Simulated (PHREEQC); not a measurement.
Model water analysis in mg/kgw, 14 °C, pH 3.85: Na 2070; K 66; Ca 403; Mg 171; Cl 668; S(6) as SO4 5270; Ba 2.75.

Valence states are taken as typed.

Model: Pitzer model, pitzer.dat, run in PHREEQC.

Precipitation was switched off in this run.

Estimate the specific conductance, charge-balance error, density.

specific conductance 8830 µS/cm; charge-balance error -0.9 %; density 1.007 g/cm³.

Saturation is exceeded, for instance for Barite; the values hold only as long as no solid forms. At this temperature some constants are extrapolated from 25 °C, and those without enthalpy data are left unchanged.
